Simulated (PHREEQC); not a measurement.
0.24 mol of Quartz (SiO2) reacts with 1 kg of water at 40 °C by the database's rate law, with 2.6 m² per mol, salt factor 1. O2 is buffered at 0.21 atm. CO2 is held at log p = -0.5 (atm). Precipitation was switched off in this run.

Base run: PHREEQC, ion-association model, phreeqc.dat. Each further column changes one thing. The table gives dissolved Si (mol/kgw).

```
time (s)     base  surface area ten times larger  temperature from 40 to 55 °C
--------  -------  -----------------------------  ----------------------------
6250000   4.50e-7                        4.45e-6                       2.18e-6
1.88e7    1.35e-6                        1.30e-5                       6.48e-6
2.50e7    1.79e-6                        1.71e-5                       8.61e-6
3.75e7    2.68e-6                        2.50e-5                       1.28e-5
5.00e7    3.57e-6                        3.25e-5                       1.69e-5
5.62e7    4.01e-6                        3.61e-5                       1.90e-5
6.88e7    4.89e-6                        4.30e-5                       2.30e-5
8.12e7    5.76e-6                        4.96e-5                       2.70e-5
8.75e7    6.19e-6                        5.27e-5                       2.89e-5
1.00e8    7.06e-6                        5.88e-5                       3.28e-5
```

Away from 25 °C the constants follow the database's enthalpies or fits; those with neither stay at their 25 °C values.
